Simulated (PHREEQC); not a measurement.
Consider water at 25 °C with 7.8 mmol/kgw Rb2SO4 and 52 mmol/kgw NaAsO2. Closed to the air; pH follows from the charge balance.

Computed with PHREEQC (ion-association model, wateq4f.dat).

No solid was allowed to form.

Predict the pH.

pH 10.82.

In which forms is S present?

SO4-2 91 %, NaSO4- 9.5 % of the S.
